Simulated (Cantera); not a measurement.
# Al + NH₃ + CO (metals in furnace atmospheres)

Feed: 1 mol Al, 1.7 mol NH₃, 1.3 mol CO, at 577 °C.

These are equilibrium values from Cantera (NASA tables, ideal gas, pure condensed phases), not measurements of a reactor. Candidate condensed phases: Al, AlN, Al₂O₃, C, C₆H₆, C₇H₈, C₈H₁₈, H₂O; 148 gas species. Rates play no part.

| P (Pa) | x H₂ | x CH₄ | x N₂ | x NH₃ | n AlN(s) | n Al₂O₃(s) | n C(graphite) |
|---|---|---|---|---|---|---|---|
| 10 | 0.765 | 3.64e-5 | 0.235 | 6.02e-8 | 0.133 | 0.433 | 1.30 |
| 120 | 0.764 | 0.000436 | 0.235 | 7.22e-7 | 0.133 | 0.433 | 1.30 |
| 1600 | 0.758 | 0.00572 | 0.236 | 9.53e-6 | 0.133 | 0.433 | 1.28 |
| 19000 | 0.695 | 0.0570 | 0.248 | 0.000102 | 0.133 | 0.433 | 1.12 |
| 240000 | 0.427 | 0.273 | 0.299 | 0.000681 | 0.133 | 0.433 | 0.586 |
| 3000000 | 0.162 | 0.487 | 0.349 | 0.00214 | 0.133 | 0.433 | 0.209 |
x: gas mole fraction; n: condensed amount in mol.

From 0.0750 Torr to 22500 Torr the condensed part is AlN(s) + Al₂O₃(s) + C(graphite).
